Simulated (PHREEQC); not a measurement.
PHREEQC input (ion-association model, phreeqc.dat):

```
SOLUTION 1
  temp 25
  units mol/kgw
  pH 7 charge
  P 0.14
  B 7.2e-05
  Na 3.6e-05
  Cl 0.21
  K 0.21
END
```

Output (species under 1e-10 mol/kgw left out):

```
Initial solution 1.

-----------------------------Solution composition------------------------------

	Elements           Molality       Moles

	B                 7.200e-05   7.200e-05
	Cl                2.100e-01   2.100e-01
	K                 2.100e-01   2.100e-01
	Na                3.600e-05   3.600e-05
	P                 1.400e-01   1.400e-01

----------------------------Description of solution----------------------------

                                       pH  =   1.547      Charge balance
                                       pe  =   4.000
    Specific Conductance (µS/cm,  25°C)  = 34914
                        Density (g/cm³)  =   1.01419
                               Volume (L)  =   1.01498
                        Activity of water  =   0.990
                 Ionic strength (mol/kgw)  =   2.460e-01
                       Mass of water (kg)  =   1.000e+00
                 Total alkalinity (eq/kg)  =  -1.400e-01
                       Temperature (°C)  =  25.00
                  Electrical balance (eq)  =  -9.112e-14
 Percent error, 100*(Cat-|An|)/(Cat+|An|)  =  -0.00
                               Iterations  =  12
                                  Total H  = 1.114326e+02
                                  Total O  = 5.606643e+01

----------------------------Distribution of species----------------------------

                                               Log       Log       Log    mole V
   Species          Molality    Activity  Molality  Activity     Gamma  cm³/mol

   H+              3.591e-02   2.836e-02    -1.445    -1.547    -0.103      0.00
   H2O             5.551e+01   9.899e-01     1.744    -0.004     0.000     18.07
B             7.200e-05
   H3BO3           7.200e-05   7.620e-05    -4.143    -4.118     0.025     39.23
Cl            2.100e-01
   Cl-             2.100e-01   1.470e-01    -0.678    -0.833    -0.155     18.50
K             2.100e-01
   K+              2.100e-01   1.462e-01    -0.678    -0.835    -0.157      9.38
   KHPO4-          2.243e-08   1.645e-08    -7.649    -7.784    -0.135     38.83
Na            3.600e-05
   Na+             3.600e-05   2.658e-05    -4.444    -4.575    -0.132     -0.87
P             1.400e-01
   H3PO4           1.041e-01   1.101e-01    -0.983    -0.958     0.025     47.41
   H2PO4-          3.595e-02   2.637e-02    -1.444    -1.579    -0.135     33.92
   HPO4-2          2.085e-07   5.773e-08    -6.681    -7.239    -0.558      8.46
   KHPO4-          2.243e-08   1.645e-08    -7.649    -7.784    -0.135     38.83

------------------------------Saturation indices-------------------------------

  Phase               SI** log IAP   log K(298 K,   1 atm)

  H2(g)           -11.14    -14.24   -3.10  H2
  H2O(g)           -1.51     -0.00    1.50  H2O
  Halite           -6.98     -5.41    1.57  NaCl
  O2(g)           -61.01    -63.90   -2.89  O2
  Sylvite          -2.57     -1.67    0.90  KCl

**For a gas, SI = log10(fugacity). Fugacity = pressure * phi / 1 atm.
  For ideal gases, phi = 1.
```

No solid was allowed to form. Rows of some solids may be left out of the saturation table. The pe isn't typed and stays at its default of 4, so the indices of metals, sulfur and redox gases mean little.
